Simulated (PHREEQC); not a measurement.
Part of a PHREEQC output (ion-association model, wateq4f.dat) (species under 1e-09 mol/kgw left out):

```
Initial solution 1.

-----------------------------Solution composition------------------------------

	Elements           Molality       Moles

	Br                9.400e-02   9.400e-02
	Cs                9.400e-02   9.400e-02
	Na                1.400e-01   1.400e-01
	S(6)              1.400e-01   1.400e-01

----------------------------Description of solution----------------------------

                                       pH  =   1.333      Charge balance
                                       pe  =   4.000
                        Activity of water  =   0.991
                 Ionic strength (mol/kgw)  =   3.368e-01
                       Mass of water (kg)  =   1.000e+00
                 Total alkalinity (eq/kg)  =  -1.400e-01
                       Temperature (°C)  =  25.00
                  Electrical balance (eq)  =  -2.542e-10
 Percent error, 100*(Cat-|An|)/(Cat+|An|)  =  -0.00
                               Iterations  =   8
                                  Total H  = 1.111524e+02
                                  Total O  = 5.606622e+01

----------------------------Distribution of species----------------------------

                                               Log       Log       Log    mole V
   Species          Molality    Activity  Molality  Activity     Gamma  cm³/mol

   H+              5.963e-02   4.640e-02    -1.225    -1.333    -0.109      0.00
   H2O             5.551e+01   9.912e-01     1.744    -0.004     0.000     18.07
Br            9.400e-02
   Br-             9.400e-02   6.876e-02    -1.027    -1.163    -0.136     (0)
Cs            9.400e-02
   Cs+             9.400e-02   6.876e-02    -1.027    -1.163    -0.136     (0)
Na            1.400e-01
   Na+             1.318e-01   9.488e-02    -0.880    -1.023    -0.143     (0)
   NaSO4-          8.213e-03   5.870e-03    -2.085    -2.231    -0.146     (0)
S(6)          1.400e-01
   HSO4-           8.037e-02   5.569e-02    -1.095    -1.254    -0.159     (0)
   SO4-2           5.142e-02   1.234e-02    -1.289    -1.909    -0.620     (0)
   NaSO4-          8.213e-03   5.870e-03    -2.085    -2.231    -0.146     (0)

------------------------------Saturation indices-------------------------------

  Phase               SI** log IAP   log K(298 K,   1 atm)

  H2(g)           -10.67    -13.82   -3.15  H2
  H2O(g)           -1.51     -0.00    1.51  H2O
  Mirabilite       -2.88     -3.99   -1.11  Na2SO4:10H2O
  O2(g)           -61.86    -64.75   -2.89  O2
  Thenardite       -3.78     -3.95   -0.18  Na2SO4

**For a gas, SI = log10(fugacity). Fugacity = pressure * phi / 1 atm.
  For ideal gases, phi = 1.
```

**Question.** What share of the Na does its main species hold, and what mean charge does dissolved Na carry?

**Answer.** Na+ holds 94 % of the Na; over all its species the charge per Na is 0.88.

Precipitation was switched off in this run. Complexes and solids missing from the database can't appear. Rows of some solids may be left out of the saturation table. The pe isn't typed and stays at its default of 4, so the indices of metals, sulfur and redox gases mean little.
